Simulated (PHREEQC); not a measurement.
Part of a PHREEQC output (ion-association model, wateq4f.dat) (species under 1e-09 mol/kgw left out):

```
Initial solution 1.

-----------------------------Solution composition------------------------------

	Elements           Molality       Moles

	C(4)              8.570e-01   8.570e-01
	Cl                3.900e-04   3.900e-04
	K                 6.739e-02   6.739e-02
	Na                1.580e+00   1.580e+00

----------------------------Description of solution----------------------------

                                       pH  =  10.253      Charge balance
                                       pe  =   4.000
                        Activity of water  =   0.968
                 Ionic strength (mol/kgw)  =   1.199e+00
                       Mass of water (kg)  =   1.000e+00
                 Total alkalinity (eq/kg)  =   1.647e+00
                       Total CO2 (mol/kg)  =   8.570e-01
                       Temperature (°C)  =  25.00
                  Electrical balance (eq)  =  -5.426e-11
 Percent error, 100*(Cat-|An|)/(Cat+|An|)  =  -0.00
                               Iterations  =   9
                                  Total H  = 1.110800e+02
                                  Total O  = 5.807752e+01

----------------------------Distribution of species----------------------------

                                               Log       Log       Log    mole V
   Species          Molality    Activity  Molality  Activity     Gamma  cm³/mol

   OH-             3.069e-04   1.737e-04    -3.513    -3.760    -0.247     (0)
   H2O             5.551e+01   9.680e-01     1.744    -0.014     0.000     18.07
C(4)          8.570e-01
   NaCO3-          6.135e-01   3.963e-01    -0.212    -0.402    -0.190     (0)
   CO3-2           1.762e-01   3.067e-02    -0.754    -1.513    -0.759     (0)
   HCO3-           5.650e-02   3.649e-02    -1.248    -1.438    -0.190     (0)
   NaHCO3          1.080e-02   1.424e-02    -1.966    -1.847     0.120     (0)
   CO2             3.588e-06   4.729e-06    -5.445    -5.325     0.120     (0)
Cl            3.900e-04
   Cl-             3.900e-04   2.300e-04    -3.409    -3.638    -0.229     (0)
K             6.739e-02
   K+              6.739e-02   3.975e-02    -1.171    -1.401    -0.229     (0)
Na            1.580e+00
   Na+             9.557e-01   6.938e-01    -0.020    -0.159    -0.139     (0)
   NaCO3-          6.135e-01   3.963e-01    -0.212    -0.402    -0.190     (0)
   NaHCO3          1.080e-02   1.424e-02    -1.966    -1.847     0.120     (0)

------------------------------Saturation indices-------------------------------

  Phase               SI** log IAP   log K(298 K,   1 atm)

  CO2(g)           -3.86     -5.33   -1.47  CO2
  H2(g)           -28.51    -31.66   -3.15  H2
  H2O(g)           -1.52     -0.01    1.51  H2O
  Halite           -5.38     -3.80    1.58  NaCl
  Nahcolite        -1.05     -1.60   -0.55  NaHCO3
  Natron           -0.66     -1.97   -1.31  Na2CO3:10H2O
  O2(g)           -26.20    -29.09   -2.89  O2
  Thermonatrite    -1.97     -1.84    0.12  Na2CO3:H2O
  Trona            -2.66     -3.46   -0.80  NaHCO3:Na2CO3:2H2O

**For a gas, SI = log10(fugacity). Fugacity = pressure * phi / 1 atm.
  For ideal gases, phi = 1.
```

Problem. What share of the C does its main species hold, and what mean charge does dissolved C carry?

Solution. NaCO3- holds 72 % of the C; over all its species the charge per C is -1.19.

This is a speciation only: nothing precipitates in the calculation. Ionic strength above about 0.7 mol/kgw puts this run outside the model's range. Rows of some solids may be left out of the saturation table. The pe isn't typed and stays at its default of 4, so the indices of metals, sulfur and redox gases mean little.
